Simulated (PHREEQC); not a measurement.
Predominance of Ca at 25 °C: total Ca 7e-06 mol/kgw, S(6) 0.014, in an inert sodium salt; pH is set by adding NaOH or an inert acid, and the ionic strength runs from 0.055 to 0.36 mol/kgw over the map. No CO2 enters from the air. The second axis is log10 of total P in mol/kgw; Ca is present as Ca, under 0.21 atm of O2. Solids allowed: Gypsum, Portlandite, Hydroxyapatite. Others were left out.  Each point names the form that holds most of the Ca.

Computed with PHREEQC (ion-association model, wateq4f.dat).

```
log total P | pH from 1 to 9 in steps of 0.5
  -1.2 | a a a a a a a a a a a a b b b c c
  -1.7 | a a a a a a a a a a a a a b b c c
  -2.2 | a a a a a a a a a a a a a a a a d
  -2.7 | a a a a a a a a a a a a a a a a d
  -3.2 | a a a a a a a a a a a a a a a a a
  -3.7 | a a a a a a a a a a a a a a a a a
  -4.2 | a a a a a a a a a a a a a a a a a
  -4.7 | a a a a a a a a a a a a a a a a a
  -5.2 | a a a a a a a a a a a a a a a a a
  -5.7 | a a a a a a a a a a a a a a a a a
  -6.2 | a a a a a a a a a a a a a a a a a
  -6.7 | a a a a a a a a a a a a a a a a a
  -7.2 | a a a a a a a a a a a a a a a a a
```

Key: a = Ca+2, b = CaHPO4 (aq), c = CaPO4-, d = Hydroxyapatite (solid).

Phases and species missing from the database can't appear, and slow reactions may keep a real system off this map. H3PO4, which wateq4f.dat lacks, is added to it with the constant of phreeqc.dat.
